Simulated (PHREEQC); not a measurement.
PHREEQC input (ion-association model, wateq4f.dat):

```
SOLUTION 1
  temp 25
  units mol/kgw
  pH 7 charge
  Cl 0.001
  S(6) 0.0423
  Cu(2) 0.041
  Mn(2) 0.0013
  C(4) 1 CO2(g) 0
END
```

Output:

```
Initial solution 1.

-----------------------------Solution composition------------------------------

	Elements           Molality       Moles

	C(4)              3.350e-02   3.350e-02  Equilibrium with CO2(g)
	Cl                1.000e-03   1.000e-03
	Cu(2)             4.100e-02   4.100e-02
	Mn(2)             1.300e-03   1.300e-03
	S(6)              4.230e-02   4.230e-02

----------------------------Description of solution----------------------------

                                       pH  =   3.284      Charge balance
                                       pe  =   4.000
                        Activity of water  =   0.998
                 Ionic strength (mol/kgw)  =   9.824e-02
                       Mass of water (kg)  =   1.000e+00
                 Total alkalinity (eq/kg)  =  -1.000e-03
                       Total CO2 (mol/kg)  =   3.350e-02
                       Temperature (°C)  =  25.00
                  Electrical balance (eq)  =   1.110e-16
 Percent error, 100*(Cat-|An|)/(Cat+|An|)  =   0.00
                               Iterations  =  11
                                  Total H  = 1.110139e+02
                                  Total O  = 5.574263e+01

----------------------------Distribution of species----------------------------

                                               Log       Log       Log    mole V
   Species          Molality    Activity  Molality  Activity     Gamma  cm³/mol

   H+              6.293e-04   5.199e-04    -3.201    -3.284    -0.083      0.00
   OH-             2.520e-11   1.922e-11   -10.599   -10.716    -0.118     (0)
   H2O             5.551e+01   9.983e-01     1.744    -0.001     0.000     18.07
C(4)          3.350e-02
   CO2             3.328e-02   3.405e-02    -1.478    -1.468     0.010     (0)
   CuHCO3+         1.774e-04   1.387e-04    -3.751    -3.858    -0.107     (0)
   HCO3-           3.684e-05   2.908e-05    -4.434    -4.536    -0.103     (0)
   MnHCO3+         1.058e-06   8.297e-07    -5.976    -6.081    -0.106     (0)
   CuCO3           1.311e-07   1.341e-07    -6.882    -6.873     0.010     (0)
   MnCO3           6.521e-11   6.670e-11   -10.186   -10.176     0.010     (0)
   CO3-2           6.757e-12   2.623e-12   -11.170   -11.581    -0.411     (0)
   Cu(CO3)2-2      1.183e-15   4.428e-16   -14.927   -15.354    -0.427     (0)
Cl            1.000e-03
   Cl-             9.740e-04   7.456e-04    -3.011    -3.128    -0.116     (0)
   CuCl+           2.479e-05   1.910e-05    -4.606    -4.719    -0.113     (0)
   MnCl+           1.240e-06   9.724e-07    -5.907    -6.012    -0.106     (0)
   CuCl2           7.478e-09   7.649e-09    -8.126    -8.116     0.010     (0)
   MnCl2           3.094e-10   3.165e-10    -9.509    -9.500     0.010     (0)
   MnCl3-          8.287e-14   6.499e-14   -13.082   -13.187    -0.106     (0)
   CuCl3-          2.626e-14   2.023e-14   -13.581   -13.694    -0.113     (0)
   CuCl4-2         1.999e-19   7.561e-20   -18.699   -19.121    -0.422     (0)
Cu(2)         4.100e-02
   Cu+2            2.365e-02   9.519e-03    -1.626    -2.021    -0.395     (0)
   CuSO4           1.714e-02   1.754e-02    -1.766    -1.756     0.010     (0)
   CuHCO3+         1.774e-04   1.387e-04    -3.751    -3.858    -0.107     (0)
   CuCl+           2.479e-05   1.910e-05    -4.606    -4.719    -0.113     (0)
   CuOH+           2.372e-07   1.828e-07    -6.625    -6.738    -0.113     (0)
   CuCO3           1.311e-07   1.341e-07    -6.882    -6.873     0.010     (0)
   Cu2(OH)2+2      3.906e-08   1.462e-08    -7.408    -7.835    -0.427     (0)
   CuCl2           7.478e-09   7.649e-09    -8.126    -8.116     0.010     (0)
   Cu(OH)2         7.169e-10   7.333e-10    -9.145    -9.135     0.010     (0)
   CuCl3-          2.626e-14   2.023e-14   -13.581   -13.694    -0.113     (0)
   Cu(CO3)2-2      1.183e-15   4.428e-16   -14.927   -15.354    -0.427     (0)
   CuCl4-2         1.999e-19   7.561e-20   -18.699   -19.121    -0.422     (0)
   Cu(OH)3-        1.085e-19   8.485e-20   -18.965   -19.071    -0.107     (0)
   Cu(OH)4-2       8.684e-29   3.251e-29   -28.061   -28.488    -0.427     (0)
H(0)          3.741e-18
   H2              1.871e-18   1.913e-18   -17.728   -17.718     0.010     (0)
Mn(2)         1.300e-03
   Mn+2            7.955e-04   3.202e-04    -3.099    -3.495    -0.395     (0)
   MnSO4           5.022e-04   5.137e-04    -3.299    -3.289     0.010     (0)
   MnCl+           1.240e-06   9.724e-07    -5.907    -6.012    -0.106     (0)
   MnHCO3+         1.058e-06   8.297e-07    -5.976    -6.081    -0.106     (0)
   MnCl2           3.094e-10   3.165e-10    -9.509    -9.500     0.010     (0)
   MnCO3           6.521e-11   6.670e-11   -10.186   -10.176     0.010     (0)
   MnOH+           2.015e-11   1.580e-11   -10.696   -10.801    -0.106     (0)
   MnCl3-          8.287e-14   6.499e-14   -13.082   -13.187    -0.106     (0)
   Mn(OH)3-        4.581e-29   3.593e-29   -28.339   -28.445    -0.106     (0)
O(0)          0.000e+00
   O2              0.000e+00   0.000e+00   -56.955   -56.945     0.010     (0)
S(6)          4.230e-02
   SO4-2           2.407e-02   9.023e-03    -1.619    -2.045    -0.426     (0)
   CuSO4           1.714e-02   1.754e-02    -1.766    -1.756     0.010     (0)
   HSO4-           5.865e-04   4.561e-04    -3.232    -3.341    -0.109     (0)
   MnSO4           5.022e-04   5.137e-04    -3.299    -3.289     0.010     (0)

------------------------------Saturation indices-------------------------------

  Phase               SI** log IAP   log K(298 K,   1 atm)

  Antlerite        -3.27      5.02    8.29  Cu3(OH)4SO4
  Atacamite        -4.66      2.68    7.34  Cu2(OH)3Cl
  Azurite          -5.75     -2.00    3.75  Cu3(OH)2(CO3)2
  Birnessite      -25.96     17.64   43.60  MnO2
  Brochantite      -5.77      9.57   15.34  Cu4(OH)6SO4
  Chalcanthite     -1.43     -4.07   -2.64  CuSO4:5H2O
  CO2(g)            0.00     -1.47   -1.47  CO2
  Cu(OH)2          -4.09      4.55    8.64  Cu(OH)2
  CuCO3            -3.97    -13.60   -9.63  CuCO3
  CuOCuSO4        -11.05      0.48   11.53  CuO:CuSO4
  CuSO4            -7.08     -4.07    3.01  CuSO4
  H2(g)           -14.57    -17.72   -3.15  H2
  H2O(g)           -1.51     -0.00    1.51  H2O
  Hausmannite     -37.24     23.79   61.03  Mn3O4
  Langite          -7.22      9.57   16.79  Cu4(OH)6SO4:H2O
  Malachite        -3.88      1.27    5.15  Cu2(OH)2CO3
  Manganite       -14.98     10.36   25.34  MnOOH
  Melanothallite  -12.01     -8.28    3.73  CuCl2
  MnCl2:4H2O      -12.46     -9.75    2.71  MnCl2:4H2O
  MnSO4            -8.21     -5.54    2.67  MnSO4
  Nsutite         -24.92     17.64   42.56  MnO2
  O2(g)           -54.05    -56.95   -2.89  O2
  Pyrochroite     -12.13      3.07   15.20  Mn(OH)2
  Pyrolusite      -23.74     17.64   41.38  MnO2
  Rhodochrosite    -3.95    -15.08  -11.13  MnCO3
  Rhodochrosite(d)  -4.69    -15.08  -10.39  MnCO3
  Tenorite         -3.07      4.55    7.62  CuO

**For a gas, SI = log10(fugacity). Fugacity = pressure * phi / 1 atm.
  For ideal gases, phi = 1.
```

This is a speciation only: nothing precipitates in the calculation. Rows of some solids may be left out of the saturation table. The pe isn't typed and stays at its default of 4, so the indices of metals, sulfur and redox gases mean little.
